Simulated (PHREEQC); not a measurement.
A made-up water analysis in mmol/kgw, 20 °C, pH 2.74, pe 11.1: Na 0.61; K 0.0621; Ca 1.69; Mg 4.84; Cl 9.8; S(6) 6.38; Cu(2) 0.0184; Ba 0.02.

Na is adjusted to close the charge balance.
Valence states are taken as typed.

Model: ion-association model, phreeqc.dat, run in PHREEQC.

Task: Give the saturation index SI = log(IAP/K) of Gypsum (CaSO4:2H2O), Barite (BaSO4), Halite (NaCl), before anything precipitates. Which could form?

Result: Gypsum -1.16; Barite +2.09; Halite -5.88. Supersaturated: Barite. (pH 2.74.)
